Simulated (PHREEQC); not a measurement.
NaOH is added in steps, without added water, to 1 kg of water holding 21 mmol/kgw HF, 30 mmol/kgw (CH3)4NF and 0.00037 mmol/kgw H4SiO4, at 25 °C. Oxygen alone is held at its pressure in air (log pO2 = -0.68). The system is closed to CO2. Precipitation was switched off in this run.

Base run: PHREEQC, ion-association model, phreeqc.dat. Each further column changes one thing. The table gives H4SiO4 (mol/kgw).

```
NaOH added (mol)      base  all activity coefficients set to 1  metal-ligand complexes left out  Debye-Hückel limiting law  database wateq4f.dat
----------------  --------  ----------------------------------  -------------------------------  -------------------------  --------------------
0                        0                            1.29e-14                                0                          0              1.27e-14
0.002875          1.43e-14                            1.98e-14                         1.43e-14                   1.33e-14              1.86e-14
0.004792          2.02e-14                            2.81e-14                         2.01e-14                   1.86e-14              2.55e-14
0.007667          3.80e-14                            5.35e-14                         3.78e-14                   3.48e-14              4.61e-14
0.01054           8.75e-14                            1.25e-13                         8.69e-14                   7.99e-14              1.02e-13
0.01246           1.81e-13                            2.60e-13                         1.79e-13                   1.64e-13              2.05e-13
0.01533           8.28e-13                            1.20e-12                         8.20e-13                   7.50e-13              9.03e-13
0.01821           1.26e-11                            1.85e-11                         1.25e-11                   1.14e-11              1.32e-11
0.02013            1.22e-9                             1.80e-9                          1.21e-9                    1.10e-9               1.24e-9
0.023              1.20e-8                             1.21e-8                          1.20e-8                    1.20e-8               1.18e-8
```

(CH3)4N+ isn't in the database: it is added as a free cation with an ion size of 4 Å. SiF6-2 is the database's only silicon fluoride. phreeqc.dat and wateq4f.dat share most of their constants, so their agreement is no independent check.
